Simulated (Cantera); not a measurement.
Cantera run, input and output.

```python
import numpy as np
import cantera as ct

gas = ct.Solution("gri30.yaml")
gas.TPX = 725, 72000, {'C2H6': 1, 'O2': 7.78, 'N2': 29.2}
inlet = ct.Reservoir(gas, clone=True)
gas.equilibrate("HP")  # start burning
reactor = ct.IdealGasConstPressureReactor(gas, energy="on", clone=False)
exhaust = ct.Reservoir(gas, clone=True)
tau = [0.032, 0.014, 0.0063, 0.0028, 0.0012, 0.00055, 0.00025, 0.00011, 4.9e-05][0]
for a, b in ((inlet, reactor), (reactor, exhaust)):
    ct.MassFlowController(a, b, mdot=lambda t: reactor.mass / tau)
net = ct.ReactorNet([reactor])
show = ['C2H6', 'O2', 'C2H2', 'C2H', 'N2O', 'CO']

rows = []
print(f"{'tau/s':>10s}{'T/K':>9s}" + "".join(f"{s:>11s}" for s in show))
for tau in [0.032, 0.014, 0.0063, 0.0028, 0.0012, 0.00055, 0.00025, 0.00011, 4.9e-05]:
    net.initial_time = 0.0
    net.advance(30 * tau)
    before = gas.X
    net.advance(40 * tau)
    drift = np.max(np.abs(gas.X - before) / (gas.X + 1e-9))
    rows.append([gas.T, *gas[show].X, drift])
    print(f"{tau:10.3e}{gas.T:9.1f}" + "".join(f"{x:11.3e}" for x in gas[show].X))
```

Result:

```
     tau/s      T/K       C2H6         O2       C2H2        C2H        N2O         CO
 3.200e-02   1737.5  2.797e-06  1.109e-01  1.123e-06  1.411e-09  6.204e-07  8.324e-04
 1.400e-02   1727.2  4.808e-06  1.109e-01  1.241e-06  1.879e-09  5.891e-07  1.399e-03
 6.300e-03   1712.3  8.208e-06  1.111e-01  1.313e-06  2.283e-09  5.257e-07  2.295e-03
 2.800e-03   1690.1  1.453e-05  1.115e-01  1.362e-06  2.573e-09  4.499e-07  3.783e-03
 1.200e-03   1655.8  2.808e-05  1.125e-01  1.464e-06  2.750e-09  3.702e-07  6.417e-03
 5.500e-04   1609.8  5.786e-05  1.147e-01  1.819e-06  2.964e-09  2.948e-07  1.065e-02
 2.500e-04   1536.8  1.657e-04  1.201e-01  3.922e-06  4.056e-09  1.885e-07  1.875e-02
 1.100e-04    725.0  2.633e-02  2.048e-01 -4.516e-18 -5.964e-42 -8.227e-21 -1.691e-15
 4.900e-05    725.0  2.633e-02  2.048e-01  9.167e-20  5.869e-42  1.670e-22  3.434e-17
```

Model: GRI-Mech 3.0 (53 species, 325 reactions), integrated in Cantera.
